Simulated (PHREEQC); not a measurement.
Part of a PHREEQC output (ion-association model, phreeqc.dat) (species under 1e-09 mol/kgw left out):

```
Initial solution 1.

-----------------------------Solution composition------------------------------

	Elements           Molality       Moles

	Cl                7.600e-03   7.600e-03
	Mg                3.800e-03   3.800e-03
	Na                1.180e-04   1.180e-04
	S(6)              5.900e-05   5.900e-05
	Si                1.000e-06   1.000e-06

----------------------------Description of solution----------------------------

                                       pH  =   6.855      Charge balance
                                       pe  =   4.000
    Specific Conductance (µS/cm,  25°C)  = 893
                        Density (g/cm³)  =   0.99736
                               Volume (L)  =   1.00302
                        Activity of water  =   1.000
                 Ionic strength (mol/kgw)  =   1.151e-02
                       Mass of water (kg)  =   1.000e+00
                 Total alkalinity (eq/kg)  =   5.268e-17
                       Temperature (°C)  =  25.00
                  Electrical balance (eq)  =  -1.693e-12
 Percent error, 100*(Cat-|An|)/(Cat+|An|)  =  -0.00
                               Iterations  =   3
                                  Total H  = 1.110124e+02
                                  Total O  = 5.550646e+01

----------------------------Distribution of species----------------------------

                                               Log       Log       Log    mole V
   Species          Molality    Activity  Molality  Activity     Gamma  cm³/mol

   H+              1.537e-07   1.396e-07    -6.813    -6.855    -0.042      0.00
   OH-             8.107e-08   7.247e-08    -7.091    -7.140    -0.049     -4.02
   H2O             5.551e+01   9.998e-01     1.744    -0.000     0.000     18.07
Cl            7.600e-03
   Cl-             7.600e-03   6.800e-03    -2.119    -2.168    -0.048     18.15
Mg            3.800e-03
   Mg+2            3.784e-03   2.494e-03    -2.422    -2.603    -0.181    -21.59
   MgSO4           1.622e-05   1.627e-05    -4.790    -4.789     0.001      5.84
   MgOH+           7.183e-08   6.483e-08    -7.144    -7.188    -0.045     (0)
Na            1.180e-04
   Na+             1.180e-04   1.059e-04    -3.928    -3.975    -0.047     -1.37
   NaSO4-          1.642e-08   1.477e-08    -7.785    -7.831    -0.046     14.39
S(6)          5.900e-05
   SO4-2           4.276e-05   2.783e-05    -4.369    -4.556    -0.187     14.80
   MgSO4           1.622e-05   1.627e-05    -4.790    -4.789     0.001      5.84
   NaSO4-          1.642e-08   1.477e-08    -7.785    -7.831    -0.046     14.39
Si            1.000e-06
   H4SiO4          9.988e-07   1.001e-06    -6.001    -5.999     0.001     52.08
   H3SiO4-         1.181e-09   1.057e-09    -8.928    -8.976    -0.048     28.05

------------------------------Saturation indices-------------------------------

  Phase               SI** log IAP   log K(298 K,   1 atm)

  Chalcedony       -2.45     -6.00   -3.55  SiO2
  Chrysotile      -10.88     21.32   32.20  Mg3Si2O5(OH)4
  H2(g)           -21.76    -24.86   -3.10  H2
  H2O(g)           -1.50     -0.00    1.50  H2O
  Halite           -7.71     -6.14    1.57  NaCl
  O2(g)           -39.77    -42.66   -2.89  O2
  Quartz           -2.02     -6.00   -3.98  SiO2
  Sepiolite       -11.54      4.22   15.76  Mg2Si3O7.5OH:3H2O
  Sepiolite(d)    -14.44      4.22   18.66  Mg2Si3O7.5OH:3H2O
  SiO2(a)          -3.29     -6.00   -2.71  SiO2
  Talc            -12.08      9.32   21.40  Mg3Si4O10(OH)2

**For a gas, SI = log10(fugacity). Fugacity = pressure * phi / 1 atm.
  For ideal gases, phi = 1.
```

What share of the S does its main species hold, and what mean charge does dissolved S carry?

SO4-2 holds 72 % of the S; over all its species the charge per S is -1.45.

Precipitation was switched off in this run. Rows of some solids may be left out of the saturation table. The pe isn't typed and stays at its default of 4, so the indices of metals, sulfur and redox gases mean little.
